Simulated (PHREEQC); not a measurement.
Predominance of Ag at 40 °C: total Ag 1e-08 mol/kgw, P 0.026, in an inert sodium salt; pH is set by adding NaOH or an inert acid, and the ionic strength runs from 0.079 to 0.66 mol/kgw over the map. No CO2 enters from the air. The second axis is pe, inside the stability field of water, with full redox equilibrium. Solids allowed: Ag2O, Ag3PO4, AgMetal. Others were left out.  Each point names the form that holds most of the Ag.

All values are PHREEQC results (ion-association model, wateq4f.dat), not measurements.

Question: Which form predominates at each of these points? (1) pH 11, pe 6.5 (Eh 0.40 V); (2) pH 9, pe -5.5 (Eh -0.34 V); (3) pH 4, pe 6.5 (Eh 0.40 V); (4) pH 7, pe 2 (Eh 0.12 V).

Answer: (1) Ag+; (2) AgMetal (solid); (3) Ag+; (4) AgMetal (solid).

Phases and species missing from the database can't appear, and slow reactions may keep a real system off this map. H3PO4, which wateq4f.dat lacks, is added to it with the constant of phreeqc.dat. Away from 25 °C the constants follow the database's enthalpies or fits; those with neither stay at their 25 °C values. The database has no phosphate complexes of Ag.
